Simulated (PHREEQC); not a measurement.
Model water analysis in mmol/kgw, 70 °C, pH 6.21, pe -0.9:

```
constituent           mmol/kgw
--------------------  --------
Na                        62.1
K                         6.08
Ca                        5.66
Mg                        1.77
Cl                        70.3
S(6)                      4.57
Alkalinity (meq/kgw)      4.07
Sr                       0.701
```

Valence states are taken as typed.

The numbers come from PHREEQC with the ion-association model, wateq4f.dat.

Precipitation was switched off in this run.

Problem. Order these Sr species by the share of Sr that they hold, largest first: SrSO4, Sr+2, SrHCO3+.

Solution. Sr+2 (82 %), SrSO4 (10 %), SrHCO3+ (8.2 %)

Problem. Order these Ca species by the share of Ca that they hold, largest first: CaHCO3+, Ca+2, CaSO4.

Solution. Ca+2 (88 %), CaSO4 (9.9 %), CaHCO3+ (2.2 %)

The pH is 6.21 and the ionic strength 0.0912 mol/kgw. The solution is supersaturated, for example in Celestite, so a real one may precipitate; this is no full list. Complexes and solids missing from the database can't appear. Constants without temperature data keep their 25 °C values here.
